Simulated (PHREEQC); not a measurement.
2 g of hydrous ferric oxide (600 m²/g; 0.2 weak and 0.005 strong sites per Fe, Dzombak-Morel constants, diffuse double layer) in 1 kg of water with 0.005 mol/kgw of an inert sodium salt and 0.0071 mol/kgw ZnSO4, 0.00037 mol/kgw Na2SO4 and 0.0053 mol/kgw NaAsO2, at 25 °C; the pH is set by adding NaOH or the inert anion's acid. No oxygen is let in. No CO2 enters from the air. No solid was allowed to form.

Base run: PHREEQC, ion-association model, wateq4f.dat. Each further column changes one thing. The table gives S sorbed (%).

| pH | base | no electrostatic term (-no_edl) | background salt from 0.005 to 0.0005 mol/kgw | oxide from 2 to 10 g/kgw |
|---|---|---|---|---|
| 4 | 9.0 | 0.3 | 9.3 | 92.2 |
| 4.75 | 3.1 | 0.2 | 3.2 | 88.1 |
| 5.5 | 0.7 | 0.1 | 0.8 | 77.4 |
| 5.88 | 0.3 | 0.0 | 0.4 | 70.5 |
| 6.62 | 0.3 | 0.0 | 0.3 | 57.4 |
| 7.38 | 0.7 | 0.0 | 0.8 | 41.6 |
| 8.12 | 1.7 | 0.0 | 1.9 | 21.9 |
| 8.5 | 2.3 | 0.0 | 2.6 | 11.0 |
| 9.25 | 1.4 | 0.0 | 1.5 | 1.0 |
| 10 | 0.2 | 0.0 | 0.2 | 0.1 |

In at least one series the solution becomes supersaturated in solids that the run did not let form, among them Zn(OH)2-e, Zn4(OH)6SO4.
